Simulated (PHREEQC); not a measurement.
Part of a PHREEQC output (ion-association model, phreeqc.dat) (species under 1e-09 mol/kgw left out):

```
Initial solution 1.

-----------------------------Solution composition------------------------------

	Elements           Molality       Moles

	Cl                2.400e-01   2.400e-01
	P                 2.400e-01   2.400e-01
	Si                4.100e-06   4.100e-06

----------------------------Description of solution----------------------------

                                       pH  =   0.703      Charge balance
                                       pe  =   4.000
    Specific Conductance (µS/cm,  25°C)  = 82170
                        Density (g/cm³)  =   1.01339
                               Volume (L)  =   1.01863
                        Activity of water  =   0.988
                 Ionic strength (mol/kgw)  =   2.513e-01
                       Mass of water (kg)  =   1.000e+00
                 Total alkalinity (eq/kg)  =  -4.800e-01
                       Temperature (°C)  =  25.00
                  Electrical balance (eq)  =  -5.943e-13
 Percent error, 100*(Cat-|An|)/(Cat+|An|)  =  -0.00
                               Iterations  =  11
                                  Total H  = 1.119724e+02
                                  Total O  = 5.646623e+01

----------------------------Distribution of species----------------------------

                                               Log       Log       Log    mole V
   Species          Molality    Activity  Molality  Activity     Gamma  cm³/mol

   H+              2.513e-01   1.983e-01    -0.600    -0.703    -0.103      0.00
   H2O             5.551e+01   9.876e-01     1.744    -0.005     0.000     18.07
Cl            2.400e-01
   Cl-             2.400e-01   1.677e-01    -0.620    -0.776    -0.156     18.51
P             2.400e-01
   H3PO4           2.287e-01   2.423e-01    -0.641    -0.616     0.025     47.41
   H2PO4-          1.134e-02   8.300e-03    -1.946    -2.081    -0.135     33.94
   HPO4-2          9.457e-09   2.599e-09    -8.024    -8.585    -0.561      8.48
Si            4.100e-06
   H4SiO4          4.100e-06   4.344e-06    -5.387    -5.362     0.025     52.08

------------------------------Saturation indices-------------------------------

  Phase               SI** log IAP   log K(298 K,   1 atm)

  Chalcedony       -1.80     -5.35   -3.55  SiO2
  H2(g)            -9.45    -12.56   -3.10  H2
  H2O(g)           -1.51     -0.01    1.50  H2O
  O2(g)           -64.39    -67.28   -2.89  O2
  Quartz           -1.37     -5.35   -3.98  SiO2
  SiO2(a)          -2.64     -5.35   -2.71  SiO2

**For a gas, SI = log10(fugacity). Fugacity = pressure * phi / 1 atm.
  For ideal gases, phi = 1.
```

Problem. What share of the P does its main species hold, and what mean charge does dissolved P carry?

Solution. H3PO4 holds 95 % of the P; over all its species the charge per P is -0.05.

This is a speciation only: nothing precipitates in the calculation. Rows of some solids may be left out of the saturation table. The pe isn't typed and stays at its default of 4, so the indices of metals, sulfur and redox gases mean little.
